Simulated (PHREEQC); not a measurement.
Part of a PHREEQC output (ion-association model, phreeqc.dat) (species under 1e-09 mol/kgw left out):

```
Initial solution 1.

-----------------------------Solution composition------------------------------

	Elements           Molality       Moles

	Cl                3.160e-04   3.160e-04
	F                 3.300e-03   3.300e-03
	Fe(3)             6.200e-05   6.200e-05
	K                 1.300e-04   1.300e-04

----------------------------Description of solution----------------------------

                                       pH  =   2.906      Charge balance
                                       pe  =   4.000
    Specific Conductance (µS/cm,  25°C)  = 531
                        Density (g/cm³)  =   0.99710
                               Volume (L)  =   1.00300
                        Activity of water  =   1.000
                 Ionic strength (mol/kgw)  =   1.447e-03
                       Mass of water (kg)  =   1.000e+00
                 Total alkalinity (eq/kg)  =  -3.424e-03
                       Temperature (°C)  =  25.00
                  Electrical balance (eq)  =   2.594e-18
 Percent error, 100*(Cat-|An|)/(Cat+|An|)  =   0.00
                               Iterations  =  13
                                  Total H  = 1.110157e+02
                                  Total O  = 5.550622e+01

----------------------------Distribution of species----------------------------

                                               Log       Log       Log    mole V
   Species          Molality    Activity  Molality  Activity     Gamma  cm³/mol

   H+              1.292e-03   1.241e-03    -2.889    -2.906    -0.017      0.00
   H2O             5.551e+01   9.999e-01     1.744    -0.000     0.000     18.07
Cl            3.160e-04
   Cl-             3.160e-04   3.028e-04    -3.500    -3.519    -0.019     18.08
F             3.300e-03
   HF              2.000e-03   2.000e-03    -2.699    -2.699     0.000     12.50
   F-              1.122e-03   1.075e-03    -2.950    -2.969    -0.019     -1.31
   FeF3            3.806e-05   3.808e-05    -4.419    -4.419     0.000     (0)
   FeF2+           2.331e-05   2.235e-05    -4.632    -4.651    -0.018     (0)
   HF2-            8.607e-06   8.249e-06    -5.065    -5.084    -0.018     22.07
   FeF+2           6.181e-07   5.225e-07    -6.209    -6.282    -0.073     (0)
Fe(3)         6.200e-05
   FeF3            3.806e-05   3.808e-05    -4.419    -4.419     0.000     (0)
   FeF2+           2.331e-05   2.235e-05    -4.632    -4.651    -0.018     (0)
   FeF+2           6.181e-07   5.225e-07    -6.209    -6.282    -0.073     (0)
   FeOH+2          1.888e-09   1.596e-09    -8.724    -8.797    -0.073     (0)
K             1.300e-04
   K+              1.300e-04   1.246e-04    -3.886    -3.905    -0.019      9.01

------------------------------Saturation indices-------------------------------

  Phase               SI** log IAP   log K(298 K,   1 atm)

  Fe(OH)3(a)       -5.69     -0.79    4.89  Fe(OH)3
  Goethite          0.21     -0.79   -1.00  FeOOH
  H2(g)           -13.86    -16.96   -3.10  H2
  H2O(g)           -1.50     -0.00    1.50  H2O
  Hematite          2.42     -1.59   -4.01  Fe2O3
  O2(g)           -55.56    -58.46   -2.89  O2
  Sylvite          -8.32     -7.42    0.90  KCl

**For a gas, SI = log10(fugacity). Fugacity = pressure * phi / 1 atm.
  For ideal gases, phi = 1.
```

**Question.** What share of the F does its main species hold, and what mean charge does dissolved F carry?

**Answer.** HF holds 61 % of the F; over all its species the charge per F is -0.34.

This is a speciation only: nothing precipitates in the calculation. The solution is supersaturated, for example in Hematite (slow to form), Goethite (slow to form), so a real one may precipitate; this is no full list. Fluoro complexes past AlF4- and FeF3 are missing from the database. Rows of some solids may be left out of the saturation table. The pe isn't typed and stays at its default of 4, so the indices of metals, sulfur and redox gases mean little.
